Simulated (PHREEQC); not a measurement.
Part of a PHREEQC output (ion-association model, phreeqc.dat) (species under 1e-09 mol/kgw left out):

```
Initial solution 1.

-----------------------------Solution composition------------------------------

	Elements           Molality       Moles

	Cl                7.300e-02   7.300e-02
	K                 1.500e-02   1.500e-02
	Na                2.000e-04   2.000e-04
	S(6)              1.000e-04   1.000e-04
	Sr                2.900e-02   2.900e-02

----------------------------Description of solution----------------------------

                                       pH  =   7.032      Charge balance
                                       pe  =   4.000
    Specific Conductance (µS/cm,  21°C)  = 7256
                        Density (g/cm³)  =   1.00274
                               Volume (L)  =   1.00299
                        Activity of water  =   0.998
                 Ionic strength (mol/kgw)  =   1.021e-01
                       Mass of water (kg)  =   1.000e+00
                 Total alkalinity (eq/kg)  =   1.530e-17
                       Temperature (°C)  =  21.00
                  Electrical balance (eq)  =  -5.810e-13
 Percent error, 100*(Cat-|An|)/(Cat+|An|)  =  -0.00
                               Iterations  =   4
                                  Total H  = 1.110124e+02
                                  Total O  = 5.550662e+01

----------------------------Distribution of species----------------------------

                                               Log       Log       Log    mole V
   Species          Molality    Activity  Molality  Activity     Gamma  cm³/mol

   H+              1.125e-07   9.285e-08    -6.949    -7.032    -0.083      0.00
   OH-             1.047e-07   7.969e-08    -6.980    -7.099    -0.118     -3.91
   H2O             5.551e+01   9.980e-01     1.744    -0.001     0.000     18.05
Cl            7.300e-02
   Cl-             7.300e-02   5.595e-02    -1.137    -1.252    -0.116     18.20
K             1.500e-02
   K+              1.500e-02   1.146e-02    -1.824    -1.941    -0.117      9.10
   KSO4-           1.962e-06   1.547e-06    -5.707    -5.811    -0.103     34.26
Na            2.000e-04
   Na+             2.000e-04   1.570e-04    -3.699    -3.804    -0.105     -1.30
   NaSO4-          2.006e-08   1.581e-08    -7.698    -7.801    -0.103     16.42
S(6)          1.000e-04
   SO4-2           5.537e-05   2.062e-05    -4.257    -4.686    -0.429     15.00
   SrSO4           4.265e-05   4.366e-05    -4.370    -4.360     0.010     24.08
   KSO4-           1.962e-06   1.547e-06    -5.707    -5.811    -0.103     34.26
   NaSO4-          2.006e-08   1.581e-08    -7.698    -7.801    -0.103     16.42
Sr            2.900e-02
   Sr+2            2.896e-02   1.139e-02    -1.538    -1.943    -0.405    -17.06
   SrSO4           4.265e-05   4.366e-05    -4.370    -4.360     0.010     24.08
   SrOH+           8.021e-09   6.280e-09    -8.096    -8.202    -0.106     (0)

------------------------------Saturation indices-------------------------------

  Phase               SI** log IAP   log K(294 K,   1 atm)

  Celestite         0.01     -6.63   -6.64  SrSO4
  H2(g)           -22.11    -25.20   -3.09  H2
  H2O(g)           -1.61     -0.00    1.61  H2O
  Halite           -6.62     -5.06    1.57  NaCl
  O2(g)           -40.43    -43.30   -2.86  O2
  Sylvite          -4.07     -3.19    0.88  KCl

**For a gas, SI = log10(fugacity). Fugacity = pressure * phi / 1 atm.
  For ideal gases, phi = 1.
```

Problem. What share of the S does its main species hold, and what mean charge does dissolved S carry?

Solution. SO4-2 holds 55 % of the S; over all its species the charge per S is -1.13.

No solid was allowed to form. Rows of some solids may be left out of the saturation table. The pe isn't typed and stays at its default of 4, so the indices of metals, sulfur and redox gases mean little.
